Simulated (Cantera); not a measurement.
Cantera run:

```python
import numpy as np
import cantera as ct

gas_names = """
    N O
""".split()
cond_names = """
    Cr2O3(s) Cr2O3(L) CrN(s)
""".split()


# ... load() reads the species with a 1 bar reference pressure and builds the phases ...
species = {s.name: s for s in load("nasa_gas.yaml", gas_names) + load("nasa_condensed.yaml", cond_names)}
# Each term lists the table entries of one substance; the one whose range holds T is used.
reactions = {
    '2 N(g) + Cr2O3 = 2 CrN + 3 O(g)':
        [(-2, ['N']), (-1, ['Cr2O3(s)', 'Cr2O3(L)']), (2, ['CrN(s)']), (3, ['O'])],
}


def pick(names, T):
    return next(species[n] for n in names if species[n].thermo.min_temp <= T <= species[n].thermo.max_temp)


results = []
for label, terms in reactions.items():
    print(label)
    print("     T/K   dH/kJ  dS/(J/K)   dG/kJ   log10 K")
    for T in [825, 975, 1125, 1275, 1425, 1575]:
        used = [(nu, pick(names, T)) for nu, names in terms]
        dH = sum(nu * s.thermo.h(T) for nu, s in used) / 1e6
        dS = sum(nu * s.thermo.s(T) for nu, s in used) / 1e3
        dG = dH - T * dS / 1e3
        logK = -dG * 1e6 / (ct.gas_constant * T * np.log(10))
        results.append((label, T, dH, dS, dG, logK, [s.name for _, s in used]))
        print(f"{T:8g} {dH:8.1f} {dS:8.1f} {dG:8.1f} {logK:8.2f}")
```

Output:

```
2 N(g) + Cr2O3 = 2 CrN + 3 O(g)
     T/K   dH/kJ  dS/(J/K)   dG/kJ   log10 K
     825    704.5    175.5    559.8   -35.44
     975    704.6    175.5    533.4   -28.58
    1125    704.6    175.6    507.1   -23.54
    1275    704.7    175.7    480.8   -19.70
    1425    704.8    175.7    454.4   -16.66
    1575    705.0    175.9    428.0   -14.20
```

Standard-state values (1 bar) from the NASA 1993 polynomials, evaluated with Cantera. Condensed species are held in their standard states even where they would react or evaporate.
